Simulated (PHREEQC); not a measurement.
PHREEQC input (ion-association model, phreeqc.dat):

```
SOLUTION 1
  temp 35
  units mmol/kgw
  pH 7 charge
  F 1.7
  N(-3) 0.85
END
```

Output (species under 1e-08 mol/kgw left out):

```
Initial solution 1.

-----------------------------Solution composition------------------------------

	Elements           Molality       Moles

	F                 1.700e-03   1.700e-03
	N(-3)             8.500e-04   8.500e-04

----------------------------Description of solution----------------------------

                                       pH  =   3.551      Charge balance
                                       pe  =   4.000
    Specific Conductance (µS/cm,  35°C)  = 274
                        Density (g/cm³)  =   0.99406
                               Volume (L)  =   1.00603
                        Activity of water  =   1.000
                 Ionic strength (mol/kgw)  =   1.142e-03
                       Mass of water (kg)  =   1.000e+00
                 Total alkalinity (eq/kg)  =  -8.500e-04
                       Temperature (°C)  =  35.00
                  Electrical balance (eq)  =   8.240e-12
 Percent error, 100*(Cat-|An|)/(Cat+|An|)  =   0.00
                               Iterations  =   7
                                  Total H  = 1.110167e+02
                                  Total O  = 5.550622e+01

----------------------------Distribution of species----------------------------

                                               Log       Log       Log    mole V
   Species          Molality    Activity  Molality  Activity     Gamma  cm³/mol

   H+              2.919e-04   2.814e-04    -3.535    -3.551    -0.016      0.00
   H2O             5.551e+01   1.000e+00     1.744    -0.000     0.000     18.12
F             1.700e-03
   F-              1.139e-03   1.096e-03    -2.943    -2.960    -0.017     -1.29
   HF              5.555e-04   5.557e-04    -3.255    -3.255     0.000     12.90
   HF2-            2.593e-06   2.495e-06    -5.586    -5.603    -0.017     22.41
N(-3)         8.500e-04
   NH4+            8.500e-04   8.172e-04    -3.071    -3.088    -0.017     18.18

------------------------------Saturation indices-------------------------------

  Phase               SI** log IAP   log K(308 K,   1 atm)

  H2(g)           -15.17    -18.29   -3.12  H2
  H2O(g)           -1.26     -0.00    1.26  H2O
  NH3(g)          -10.08     -8.48    1.60  NH3
  O2(g)           -49.71    -52.67   -2.96  O2

**For a gas, SI = log10(fugacity). Fugacity = pressure * phi / 1 atm.
  For ideal gases, phi = 1.
```

Precipitation was switched off in this run. Complexes and solids missing from the database can't appear. Rows of some solids may be left out of the saturation table. The pe isn't typed and stays at its default of 4, so the indices of metals, sulfur and redox gases mean little. Solids whose constants lack an enthalpy keep their 25 °C log K in the table.
